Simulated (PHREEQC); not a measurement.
Consider water at 60 °C with 0.17 mol CuCl2 and 0.0024 mol FeCl3 per kg of water. Closed to the air; pH follows from the charge balance.

The numbers come from PHREEQC with the ion-association model, wateq4f.dat.

Give the saturation index SI = log(IAP/K) of Atacamite (Cu2(OH)3Cl), Tenorite (CuO), Cu(OH)2 (Cu(OH)2), Goethite (FeOOH), Hematite (Fe2O3), before anything precipitates. Which could form?

Atacamite -1.46; Tenorite -2.43; Cu(OH)2 -3.45; Goethite +5.57; Hematite +13.30. Supersaturated: Goethite, Hematite. (pH 2.83.)

At this temperature some constants are extrapolated from 25 °C, and those without enthalpy data are left unchanged.
